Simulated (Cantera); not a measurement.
Predominance diagram of Ti at 1600 K against the partial pressures of O2 and N2 (log10, bar). Source: NASA polynomial tables (part measured, part estimated), evaluated in Cantera. Candidates: Ti(β), TiN(s), TiO(s), TiO2(rutile), Ti2O3(s), Ti3O5(s), Ti4O7(s). Only these pure phases compete in this equilibrium. TiN, TiO: taken at fixed stoichiometry. Not in the tables: Magnéli phases beyond Ti4O7, Ti2N.

```
log p(N2) \ log p(O2)
        columns: -25, -23.7, -22.4, -21.1, -19.8, -18.5, -17.2, -15.9, -14.6, -13.3, -12, -10.7, -9.4, -8.1, -6.8, -5.5, -4.2, -2.9, -1.6, -0.3, 1
      0  A A A A A A A A B C C C C C C C C C C C C
   -1.1  A A A A A A A B B C C C C C C C C C C C C
   -2.2  A A A A A A A B B C C C C C C C C C C C C
   -3.4  A A A A A A D B B C C C C C C C C C C C C
   -4.5  A A A A A D D B B C C C C C C C C C C C C
   -5.6  A A A A A D D B B C C C C C C C C C C C C
   -6.8  A A A A E D D B B C C C C C C C C C C C C
   -7.9  A A A E E D D B B C C C C C C C C C C C C
     -9  A A E E E D D B B C C C C C C C C C C C C
```

A: TiN(s); B: Ti3O5(s); C: TiO2(rutile); D: Ti2O3(s); E: TiO(s).
